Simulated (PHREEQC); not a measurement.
Part of a PHREEQC output (ion-association model, wateq4f.dat) (species under 1e-09 mol/kgw left out):

```
Initial solution 1.

-----------------------------Solution composition------------------------------

	Elements           Molality       Moles

	Cl                5.560e-03   5.560e-03
	K                 7.600e-04   7.600e-04
	Ni                7.100e-03   7.100e-03
	P                 4.700e-02   4.700e-02
	S(6)              7.100e-03   7.100e-03

----------------------------Description of solution----------------------------

                                       pH  =   1.796      Charge balance
                                       pe  =   4.000
                        Activity of water  =   0.999
                 Ionic strength (mol/kgw)  =   4.116e-02
                       Mass of water (kg)  =   1.000e+00
                 Total alkalinity (eq/kg)  =  -5.180e-02
                       Temperature (°C)  =  20.00
                  Electrical balance (eq)  =  -7.234e-16
 Percent error, 100*(Cat-|An|)/(Cat+|An|)  =  -0.00
                               Iterations  =  11
                                  Total H  = 1.111582e+02
                                  Total O  = 5.572262e+01

----------------------------Distribution of species----------------------------

                                               Log       Log       Log    mole V
   Species          Molality    Activity  Molality  Activity     Gamma  cm³/mol

   H+              1.854e-02   1.599e-02    -1.732    -1.796    -0.064      0.00
   H2O             5.551e+01   9.986e-01     1.744    -0.001     0.000     18.05
Cl            5.560e-03
   Cl-             5.518e-03   4.562e-03    -2.258    -2.341    -0.083     (0)
   NiCl+           4.079e-05   3.400e-05    -4.389    -4.468    -0.079     (0)
   NiCl2           5.579e-07   5.633e-07    -6.253    -6.249     0.004     (0)
K             7.600e-04
   K+              7.521e-04   6.218e-04    -3.124    -3.206    -0.083     (0)
   KSO4-           7.911e-06   6.649e-06    -5.102    -5.177    -0.076     (0)
Ni            7.100e-03
   Ni+2            6.146e-03   2.967e-03    -2.211    -2.528    -0.316     (0)
   NiSO4           9.123e-04   9.210e-04    -3.040    -3.036     0.004     (0)
   NiCl+           4.079e-05   3.400e-05    -4.389    -4.468    -0.079     (0)
   NiCl2           5.579e-07   5.633e-07    -6.253    -6.249     0.004     (0)
   Ni(SO4)2-2      1.780e-07   8.593e-08    -6.750    -7.066    -0.316     (0)
P             4.700e-02
   H3PO4           3.048e-02   3.077e-02    -1.516    -1.512     0.004     (0)
   H2PO4-          1.652e-02   1.389e-02    -1.782    -1.857    -0.076     (0)
   HPO4-2          1.065e-07   5.241e-08    -6.973    -7.281    -0.308     (0)
S(6)          7.100e-03
   SO4-2           3.393e-03   1.663e-03    -2.469    -2.779    -0.310     (0)
   HSO4-           2.787e-03   2.323e-03    -2.555    -2.634    -0.079     (0)
   NiSO4           9.123e-04   9.210e-04    -3.040    -3.036     0.004     (0)
   KSO4-           7.911e-06   6.649e-06    -5.102    -5.177    -0.076     (0)
   Ni(SO4)2-2      1.780e-07   8.593e-08    -6.750    -7.066    -0.316     (0)

------------------------------Saturation indices-------------------------------

  Phase               SI** log IAP   log K(293 K,   1 atm)

  Bunsenite       -11.68      1.06   12.75  NiO
  H2(g)           -11.59    -14.72   -3.13  H2
  H2O(g)           -1.64     -0.00    1.64  H2O
  Morenosite       -2.91     -5.31   -2.40  NiSO4:7H2O
  Ni(OH)2          -9.36      1.06   10.42  Ni(OH)2
  Ni3(PO4)2       -12.03    -43.33  -31.30  Ni3(PO4)2
  Ni4(OH)6SO4     -34.12     -2.12   32.00  Ni4(OH)6SO4
  O2(g)           -61.73    -64.58   -2.85  O2
  Retgersite       -3.26     -5.31   -2.05  NiSO4:6H2O

**For a gas, SI = log10(fugacity). Fugacity = pressure * phi / 1 atm.
  For ideal gases, phi = 1.
```

**Question.** What share of the S does its main species hold, and what mean charge does dissolved S carry?

**Answer.** SO4-2 holds 48 % of the S; over all its species the charge per S is -1.35.

This is a speciation only: nothing precipitates in the calculation. Species that the database lacks are ignored. H3PO4, which wateq4f.dat lacks, is added to it with the constant of phreeqc.dat. The database has no phosphate complexes of Ni. Rows of some solids may be left out of the saturation table. The pe isn't typed and stays at its default of 4, so the indices of metals, sulfur and redox gases mean little.
